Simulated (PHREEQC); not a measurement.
A made-up water analysis in mg/kgw, 27 °C, pH 3.06, pe 11: Na 1360; K 212; Ca 54.2; Mg 208; Cl 1400; S(6) as SO4 3390; Mn(2) 50.5; Cu(2) 2.21; O(0) (dissolved oxygen) 3.38; N(5) as NO3 119.

Valence states are taken as typed.

The numbers come from PHREEQC with the ion-association model, phreeqc.dat.

Task: Give the saturation index SI = log(IAP/K) of Sylvite (KCl), Halite (NaCl), Gypsum (CaSO4:2H2O), before anything precipitates. Which could form?

Result: Sylvite -4.85; Halite -4.46; Gypsum -0.96. All of them are undersaturated. (pH 3.06.)
